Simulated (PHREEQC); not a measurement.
PHREEQC input (ion-association model, phreeqc.dat):

```
SOLUTION 1
  temp 25
  units mol/kgw
  pH 7 charge
  S(6) 0.00029
  Ca 0.00019
  Na 0.11
  Mg 0.0001
END
```

Output (species under 1e-10 mol/kgw left out):

```
Initial solution 1.

-----------------------------Solution composition------------------------------

	Elements           Molality       Moles

	Ca                1.900e-04   1.900e-04
	Mg                1.000e-04   1.000e-04
	Na                1.100e-01   1.100e-01
	S(6)              2.900e-04   2.900e-04

----------------------------Description of solution----------------------------

                                       pH  =  12.914      Charge balance
                                       pe  =   4.000
    Specific Conductance (µS/cm,  25°C)  = 22570
                        Density (g/cm³)  =   1.00199
                               Volume (L)  =   1.00244
                        Activity of water  =   0.996
                 Ionic strength (mol/kgw)  =   1.107e-01
                       Mass of water (kg)  =   1.000e+00
                 Total alkalinity (eq/kg)  =   1.100e-01
                       Temperature (°C)  =  25.00
                  Electrical balance (eq)  =  -2.839e-14
 Percent error, 100*(Cat-|An|)/(Cat+|An|)  =  -0.00
                               Iterations  =  10
                                  Total H  = 1.111224e+02
                                  Total O  = 5.561738e+01

----------------------------Distribution of species----------------------------

                                               Log       Log       Log    mole V
   Species          Molality    Activity  Molality  Activity     Gamma  cm³/mol

   OH-             1.098e-01   8.279e-02    -0.959    -1.082    -0.123     -3.70
   H2O             5.551e+01   9.963e-01     1.744    -0.002     0.000     18.07
Ca            1.900e-04
   Ca+2            1.138e-04   4.318e-05    -3.944    -4.365    -0.421    -17.40
   CaOH+           7.559e-05   5.862e-05    -4.122    -4.232    -0.110     (0)
   CaSO4           6.514e-07   6.682e-07    -6.186    -6.175     0.011      7.50
Mg            1.000e-04
   MgOH+           9.362e-05   7.450e-05    -4.029    -4.128    -0.099     (0)
   Mg+2            6.328e-06   2.509e-06    -5.199    -5.601    -0.402    -21.11
   MgSO4           4.988e-08   5.117e-08    -7.302    -7.291     0.011      5.84
Na            1.100e-01
   Na+             1.100e-01   8.569e-02    -0.959    -1.067    -0.108     -1.07
   NaSO4-          4.778e-05   3.737e-05    -4.321    -4.428    -0.107     16.47
S(6)          2.900e-04
   SO4-2           2.415e-04   8.701e-05    -3.617    -4.060    -0.443     15.65
   NaSO4-          4.778e-05   3.737e-05    -4.321    -4.428    -0.107     16.47
   CaSO4           6.514e-07   6.682e-07    -6.186    -6.175     0.011      7.50
   MgSO4           4.988e-08   5.117e-08    -7.302    -7.291     0.011      5.84

------------------------------Saturation indices-------------------------------

  Phase               SI** log IAP   log K(298 K,   1 atm)

  Gypsum           -3.85     -8.43   -4.58  CaSO4:2H2O
  H2(g)           -33.88    -36.98   -3.10  H2
  H2O(g)           -1.50     -0.00    1.50  H2O
  O2(g)           -15.53    -18.43   -2.89  O2

**For a gas, SI = log10(fugacity). Fugacity = pressure * phi / 1 atm.
  For ideal gases, phi = 1.
```

This is a speciation only: nothing precipitates in the calculation. Species that the database lacks are ignored. Rows of some solids may be left out of the saturation table. The pe isn't typed and stays at its default of 4, so the indices of metals, sulfur and redox gases mean little.
